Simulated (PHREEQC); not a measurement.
PHREEQC input (ion-association model, wateq4f.dat):

```
SOLUTION 1
  temp 11
  units mmol/kgw
  pH 7 charge
  Br 1.6
  K 1.6
END
```

Output (species under 1e-10 mol/kgw left out):

```
Initial solution 1.

-----------------------------Solution composition------------------------------

	Elements           Molality       Moles

	Br                1.600e-03   1.600e-03
	K                 1.600e-03   1.600e-03

----------------------------Description of solution----------------------------

                                       pH  =   7.247      Charge balance
                                       pe  =   4.000
                        Activity of water  =   1.000
                 Ionic strength (mol/kgw)  =   1.600e-03
                       Mass of water (kg)  =   1.000e+00
                 Total alkalinity (eq/kg)  =   6.794e-18
                       Temperature (°C)  =  11.00
                  Electrical balance (eq)  =   2.414e-17
 Percent error, 100*(Cat-|An|)/(Cat+|An|)  =   0.00
                               Iterations  =   3
                                  Total H  = 1.110124e+02
                                  Total O  = 5.550622e+01

----------------------------Distribution of species----------------------------

                                               Log       Log       Log    mole V
   Species          Molality    Activity  Molality  Activity     Gamma  cm³/mol

   OH-             5.898e-08   5.645e-08    -7.229    -7.248    -0.019     (0)
   H+              5.898e-08   5.661e-08    -7.229    -7.247    -0.018      0.00
   H2O             5.551e+01   9.999e-01     1.744    -0.000     0.000     18.02
Br            1.600e-03
   Br-             1.600e-03   1.532e-03    -2.796    -2.815    -0.019     (0)
K             1.600e-03
   K+              1.600e-03   1.531e-03    -2.796    -2.815    -0.019     (0)

------------------------------Saturation indices-------------------------------

  Phase               SI** log IAP   log K(284 K,   1 atm)

  H2(g)           -22.49    -25.58   -3.09  H2
  H2O(g)           -1.89     -0.00    1.89  H2O
  O2(g)           -43.18    -45.96   -2.78  O2

**For a gas, SI = log10(fugacity). Fugacity = pressure * phi / 1 atm.
  For ideal gases, phi = 1.
```

This is a speciation only: nothing precipitates in the calculation. Away from 25 °C the constants follow the database's enthalpies or fits; those with neither stay at their 25 °C values. Rows of some solids may be left out of the saturation table. The pe isn't typed and stays at its default of 4, so the indices of metals, sulfur and redox gases mean little. Solids whose constants lack an enthalpy keep their 25 °C log K in the table.
